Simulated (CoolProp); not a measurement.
A single-stage vapour-compression cycle with R1123: evaporating at 229.15 K (dew point), condensing at 261.15 K (bubble point), superheat 0 K, subcooling 5 K, compressor efficiency 0.8, no pressure losses. Each further row changes one setting.

Computed with CoolProp (reference Helmholtz-energy equation of state, Akasaka 2020).

```csv
case,cooling COP,pressure ratio,discharge temperature (K),refrigerating effect (kJ/kg),volumetric capacity (kJ/m³)
as stated,…,3.29,281.4,176,1850
evaporating temperature 234.15 K,…,2.66,277.6,…,2290
condensing temperature 256.15 K,6.21,…,…,183,1920
subcooling 10 K,5.31,3.29,281.4,183,1920
superheat 10 K,…,3.29,291.9,184,…
compressor efficiency 0.7,4.47,3.29,286.8,176,1850
```

Problem. Fill in the missing entries.

Solution. 
- as stated, cooling COP: 5.11
- evaporating temperature 234.15 K, cooling COP: 6.32
- evaporating temperature 234.15 K, refrigerating effect (kJ/kg): 179
- condensing temperature 256.15 K, pressure ratio: 2.79
- condensing temperature 256.15 K, discharge temperature (K): 273.9
- superheat 10 K, cooling COP: 5.06
- superheat 10 K, volumetric capacity (kJ/m³): 1830
